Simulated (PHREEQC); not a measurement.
KBr is added in steps, without added water, to 1 kg of water holding 0.0068 mol/kgw CdCl2 and 3.1e-05 mol/kgw HCl, at 25 °C. O2 is buffered at 0.21 atm. No CO2 enters from the air. The run lets Cd(OH)2, CdOHCl precipitate or redissolve, and no other solid.

Base run: PHREEQC, ion-association model, wateq4f.dat. Each further column changes one thing. The table gives pH.

| KBr added (mol) | base | diluted 5-fold with water | CdCl2 replaced by CdSO4 at the same molality | no solid may form |
|---|---|---|---|---|
| 0 | 4.55 | 5.23 | 4.66 | 4.55 |
| 0.00405 | 4.56 | 5.24 | 4.67 | 4.56 |
| 0.0081 | 4.56 | 5.25 | 4.67 | 4.56 |
| 0.01215 | 4.56 | 5.25 | 4.67 | 4.56 |
| 0.01485 | 4.56 | 5.25 | 4.67 | 4.56 |
| 0.0189 | 4.57 | 5.26 | 4.67 | 4.57 |
| 0.02295 | 4.57 | 5.26 | 4.68 | 4.57 |
| 0.027 | 4.57 | 5.26 | 4.68 | 4.57 |
